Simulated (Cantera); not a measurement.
Input: 1 mol SiCl4, a varied amount of C2H4, 2 mol H2, 0.031 mol C2H2, held at 98.0 mbar.

Method: chemical equilibrium by Gibbs-energy minimisation in Cantera with the NASA 1993 tables (ideal gas, pure condensed phases). Candidate condensed phases: C, C6H6, C7H8, C8H18, Si, SiC; 109 gas species. The tables' values for SiCl3 are old estimates. Rates play no part.

Question: What condenses at these points (T in K, n(C2H4) in mol): (1975, 0.13); (1575, 0.079); (2475, 0.018); (2475, 0.03); (2175, 0.21); (1775, 0.048)?

Answer: 
| T (K) | n(C2H4) in mol | condensed phases | Si condensed (%) |
|---|---|---|---|
| 1975 | 0.13 | C + SiC | 25.7 |
| 1575 | 0.079 | SiC | 22.0 |
| 2475 | 0.018 | C | 0.0 |
| 2475 | 0.03 | C | 0.0 |
| 2175 | 0.21 | C + SiC | 17.4 |
| 1775 | 0.048 | SiC | 15.8 |
